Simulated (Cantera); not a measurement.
Input (Python, Cantera):

```python
import numpy as np
import cantera as ct

gas = ct.Solution("gri30.yaml")
gas.TPX = 925, 180000, {'C2H4': 0.003, 'O2': 0.041, 'N2': 1}
reactor = ct.IdealGasConstPressureReactor(gas, energy="off", clone=False)
net = ct.ReactorNet([reactor])
net.rtol, net.atol = 1e-08, 1e-18
show = ['C2H4', 'O2', 'HO2', 'H2O', 'NO']
times = np.geomspace(3e-05, 300, 12)

steps = ct.SolutionArray(gas, extra=["t"])
rows = []
print(f"{'t/s':>10s}{'T/K':>9s}{'P/Pa':>11s}" + "".join(f"{s:>11s}" for s in show))
for t in times:
    while net.time < t:
        t_next = net.step()
        steps.append(gas.state, t=t_next)
    rows.append([np.interp(t, steps.t, y) for y in (steps.T, steps.P, *steps(*show).X.T)])
    print(f"{t:10.3e}{rows[-1][0]:9.1f}{rows[-1][1]:11.4g}" + "".join(f"{x:11.3e}" for x in rows[-1][2:]))
rate = np.gradient(steps.T, steps.t)
print("integrator steps:", len(steps.t))
if steps.T.max() > steps.T[0] + 200:
    print(f"time of steepest temperature rise: {steps.t[rate.argmax()]:.4e} s")
gas.TPX = 925, 180000, {'C2H4': 0.003, 'O2': 0.041, 'N2': 1}
gas.equilibrate("TP")
print(f"equilibrium (TP): T = {gas.T:.1f} K  " + "  ".join(f"{s} {gas[s].X[0]:.3e}" for s in show))
```

Result:

```
       t/s      T/K       P/Pa       C2H4         O2        HO2        H2O         NO
 3.000e-05    925.0    1.8e+05  2.874e-03  3.927e-02  1.570e-18  1.695e-19  9.511e-33
 1.299e-04    925.0    1.8e+05  2.874e-03  3.927e-02  9.740e-18  1.610e-18  6.032e-32
 5.621e-04    925.0    1.8e+05  2.874e-03  3.927e-02  5.058e-17  9.951e-18  3.165e-31
 2.433e-03    925.0    1.8e+05  2.874e-03  3.927e-02  2.416e-16  5.074e-17  1.530e-30
 1.053e-02    925.0    1.8e+05  2.874e-03  3.927e-02  1.278e-15  2.939e-16  8.335e-30
 4.560e-02    925.0    1.8e+05  2.874e-03  3.927e-02  8.024e-15  2.069e-15  5.465e-29
 1.974e-01    925.0    1.8e+05  2.874e-03  3.927e-02  4.849e-14  1.348e-14  3.430e-28
 8.544e-01    925.0    1.8e+05  2.874e-03  3.927e-02  3.825e-13  1.184e-13  2.918e-27
 3.699e+00    925.0    1.8e+05  2.874e-03  3.927e-02  3.226e-11  1.143e-11  2.737e-25
 1.601e+01    925.0    1.8e+05  2.336e-12  3.170e-02  8.821e-07  5.731e-03  1.157e-12
 6.930e+01    925.0    1.8e+05  8.589e-20  3.084e-02  3.260e-07  5.745e-03  6.183e-12
 3.000e+02    925.0    1.8e+05  1.664e-21  3.066e-02  4.281e-08  5.747e-03  3.347e-12
integrator steps: 2463
equilibrium (TP): T = 925.0 K  C2H4 1.890e-78  O2 3.065e-02  HO2 1.669e-11  H2O 5.747e-03  NO 5.434e-06
```

Model: GRI-Mech 3.0 (53 species, 325 reactions), integrated in Cantera. GRI-Mech 3.0 was tuned for natural gas; its chemistry of ethylene as a main component is partial and can be far from experiment. Below about 1000 K GRI-Mech 3.0 lacks low-temperature oxidation paths.
